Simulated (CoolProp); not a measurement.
The fluid at 365.68 K and 2.98 MPa is throttled through a valve to 1.53 MPa with no heat exchange. The same conditions are run with several fluids, on thermodynamics alone (safety and materials aside).

The numbers come from the reference Helmholtz-energy equation of state of each fluid (c-C4F8 (RC318): Platzer 1990; isopentane: Lemmon 2006; octamethylcyclotetrasiloxane (D4): Thol 2015; R21: Platzer 1990; 1-butene: Lemmon 2005) in CoolProp. The equations of Platzer and Polt are older, rougher fits.

| fluid | temperature change (K) | final phase | final density (kg/m³) |
|---|---|---|---|
| c-C4F8 (RC318) | -6.6 | two-phase, vapour fraction 0.109 | 684 |
| isopentane | +0.1 | liquid | 541 |
| octamethylcyclotetrasiloxane (D4) | +0.5 | liquid | 875 |
| R21 | +0.0 | liquid | 1190 |
| 1-butene | -0.5 | two-phase, vapour fraction 0.000 | 487 |
